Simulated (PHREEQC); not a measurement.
Part of a PHREEQC output (ion-association model, wateq4f.dat) (species under 1e-09 mol/kgw left out):

```
Initial solution 1.

-----------------------------Solution composition------------------------------

	Elements           Molality       Moles

	N(-3)             5.300e-03   5.300e-03
	Na                1.640e-04   1.640e-04
	Si                8.200e-05   8.200e-05

----------------------------Description of solution----------------------------

                                       pH  =  11.128      Charge balance
                                       pe  =   4.000
                        Activity of water  =   1.000
                 Ionic strength (mol/kgw)  =   4.081e-04
                       Mass of water (kg)  =   1.000e+00
                 Total alkalinity (eq/kg)  =   5.464e-03
                       Temperature (°C)  =   7.90
                  Electrical balance (eq)  =  -1.827e-13
 Percent error, 100*(Cat-|An|)/(Cat+|An|)  =  -0.00
                               Iterations  =   7
                                  Total H  = 1.110292e+02
                                  Total O  = 5.550688e+01

----------------------------Distribution of species----------------------------

                                               Log       Log       Log    mole V
   Species          Molality    Activity  Molality  Activity     Gamma  cm³/mol

   OH-             3.329e-04   3.254e-04    -3.478    -3.488    -0.010     (0)
   H2O             5.551e+01   9.999e-01     1.744    -0.000     0.000     18.02
N(-3)         5.300e-03
   NH3             5.056e-03   5.056e-03    -2.296    -2.296     0.000     (0)
   NH4+            2.439e-04   2.385e-04    -3.613    -3.623    -0.010     (0)
Na            1.640e-04
   Na+             1.640e-04   1.604e-04    -3.785    -3.795    -0.010     (0)
Si            8.200e-05
   H3SiO4-         7.461e-05   7.295e-05    -4.127    -4.137    -0.010     (0)
   H4SiO4          7.175e-06   7.175e-06    -5.144    -5.144     0.000     (0)
   H2SiO4-2        2.123e-07   1.942e-07    -6.673    -6.712    -0.039     (0)

------------------------------Saturation indices-------------------------------

  Phase               SI** log IAP   log K(281 K,   1 atm)

  Chalcedony       -1.38     -5.14   -3.76  SiO2
  Cristobalite     -1.31     -5.14   -3.83  SiO2
  H2(g)           -30.26    -33.33   -3.07  H2
  H2O(g)           -1.98     -0.00    1.98  H2O
  NH3(g)           -4.43     -2.30    2.13  NH3
  O2(g)           -28.83    -31.58   -2.74  O2
  Quartz           -0.90     -5.14   -4.25  SiO2
  Silicagel        -1.93     -5.14   -3.22  SiO2
  SiO2(a)          -2.28     -5.14   -2.86  SiO2

**For a gas, SI = log10(fugacity). Fugacity = pressure * phi / 1 atm.
  For ideal gases, phi = 1.
```

### Question
What share of the N does its main species hold, and what mean charge does dissolved N carry?

### Answer
NH3 holds 95 % of the N; over all its species the charge per N is 0.05.

This is a speciation only: nothing precipitates in the calculation. At this temperature some constants are extrapolated from 25 °C, and those without enthalpy data are left unchanged. Rows of some solids may be left out of the saturation table. The pe isn't typed and stays at its default of 4, so the indices of metals, sulfur and redox gases mean little. Solids whose constants lack an enthalpy keep their 25 °C log K in the table.
